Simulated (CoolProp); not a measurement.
The fluid at 293.15 K and 0.0787 MPa is compressed adiabatically to 0.252 MPa with isentropic efficiency 0.8. The same conditions are run with several fluids, on thermodynamics alone (safety and materials aside).

The numbers come from the reference Helmholtz-energy equation of state of each fluid (R124: de Vries 1995; trans-2-butene: Lemmon 2005; R404A: Lemmon 2003; R142b: Lemmon 2006; R1123: Akasaka 2020) in CoolProp. Blends and air are pseudo-pure fits.

| fluid | work (kJ/kg) | final temperature (K) | final density (kg/m³) |
|---|---|---|---|
| R124 | ? | 331.1 | ? |
| trans-2-butene | 64.4 | 335.9 | 5.34 |
| R404A | ? | 337.1 | ? |
| R142b | 36.3 | 337.9 | 9.41 |
| R1123 | 45.8 | ? | 7.30 |

Problem. Complete the blanks.

Solution. 
- R124, work (kJ/kg): 26.4
- R124, final density (kg/m³): 13.1
- R404A, work (kJ/kg): 37.7
- R404A, final density (kg/m³): 9.02
- R1123, final temperature (K): 346.5
